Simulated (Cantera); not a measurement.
Standard-state values (1 bar) from the NASA 1993 polynomials, evaluated with Cantera. Values are per mole of reaction as written; species without (g) are pure solids or liquids, kept so even where they would boil at 1 bar.

2 CsOH + NH3(g) = 2 Cs + NO2(g) + 5 H(g)

| T (K) | ΔH° (kJ) | ΔS° (J/K) | ΔG° (kJ) | log10 K | condensed phases |
|---|---|---|---|---|---|
| 300 | [?] | [?] | [?] | [?] | CsOH(s), Cs(s) |
| 698 | 1987.9 | 572.4 | 1588.4 | -118.86 | CsOH(l), Cs(l) |
| 748 | 1987.9 | 572.4 | 1559.8 | -108.92 | CsOH(l), Cs(l) |
| 798 | [?] | [?] | [?] | [?] | CsOH(l), Cs(l) |
| 848 | [?] | [?] | [?] | [?] | CsOH(l), Cs(l) |
| 898 | 1987.6 | 572.0 | 1473.9 | -85.73 | CsOH(l), Cs(l) |
| 948 | [?] | [?] | [?] | [?] | CsOH(l), Cs(l) |
| 998 | 1987.3 | 571.7 | 1416.8 | -74.15 | CsOH(l), Cs(l) |
| 1048 | 1987.2 | 571.6 | 1388.2 | -69.19 | CsOH(l), Cs(l) |

**Question.** Fill in the missing entries.

**Answer.** 
- 300, ΔH° (kJ): 2003.6
- 300, ΔS° (J/K): 594.2
- 300, ΔG° (kJ): 1825.4
- 300, log10 K: -317.82
- 798, ΔH° (kJ): 1987.8
- 798, ΔS° (J/K): 572.3
- 798, ΔG° (kJ): 1531.2
- 798, log10 K: -100.22
- 848, ΔH° (kJ): 1987.7
- 848, ΔS° (J/K): 572.2
- 848, ΔG° (kJ): 1502.5
- 848, log10 K: -92.55
- 948, ΔH° (kJ): 1987.5
- 948, ΔS° (J/K): 571.9
- 948, ΔG° (kJ): 1445.3
- 948, log10 K: -79.64
